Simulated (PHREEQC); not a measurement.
Part of a PHREEQC output (ion-association model, wateq4f.dat) (species under 1e-09 mol/kgw left out):

```
Initial solution 1.

-----------------------------Solution composition------------------------------

	Elements           Molality       Moles

	Na                2.250e-02   2.250e-02
	Si                8.700e-03   8.700e-03

----------------------------Description of solution----------------------------

                                       pH  =  12.046      Charge balance
                                       pe  =   4.000
                        Activity of water  =   0.999
                 Ionic strength (mol/kgw)  =   2.339e-02
                       Mass of water (kg)  =   1.000e+00
                 Total alkalinity (eq/kg)  =   2.250e-02
                       Temperature (°C)  =  25.00
                  Electrical balance (eq)  =  -3.244e-16
 Percent error, 100*(Cat-|An|)/(Cat+|An|)  =  -0.00
                               Iterations  =   9
                                  Total H  = 1.110506e+02
                                  Total O  = 5.555397e+01

----------------------------Distribution of species----------------------------

                                               Log       Log       Log    mole V
   Species          Molality    Activity  Molality  Activity     Gamma  cm³/mol

   OH-             1.295e-02   1.112e-02    -1.888    -1.954    -0.066     (0)
   H2O             5.551e+01   9.992e-01     1.744    -0.000     0.000     18.07
Na            2.250e-02
   Na+             2.250e-02   1.945e-02    -1.648    -1.711    -0.063     (0)
Si            8.700e-03
   H3SiO4-         7.769e-03   6.690e-03    -2.110    -2.175    -0.065     (0)
   H2SiO4-2        8.899e-04   5.057e-04    -3.051    -3.296    -0.245     (0)
   H4SiO4          4.061e-05   4.083e-05    -4.391    -4.389     0.002     (0)

------------------------------Saturation indices-------------------------------

  Phase               SI** log IAP   log K(298 K,   1 atm)

  Chalcedony       -0.84     -4.39   -3.55  SiO2
  Cristobalite     -0.80     -4.39   -3.59  SiO2
  H2(g)           -32.09    -35.24   -3.15  H2
  H2O(g)           -1.51     -0.00    1.51  H2O
  O2(g)           -19.01    -21.90   -2.89  O2
  Quartz           -0.41     -4.39   -3.98  SiO2
  Silicagel        -1.37     -4.39   -3.02  SiO2
  SiO2(a)          -1.68     -4.39   -2.71  SiO2

**For a gas, SI = log10(fugacity). Fugacity = pressure * phi / 1 atm.
  For ideal gases, phi = 1.
```

Question: What share of the Si does its main species hold, and what mean charge does dissolved Si carry?

Answer: H3SiO4- holds 89 % of the Si; over all its species the charge per Si is -1.10.

No solid was allowed to form. Rows of some solids may be left out of the saturation table. The pe isn't typed and stays at its default of 4, so the indices of metals, sulfur and redox gases mean little.
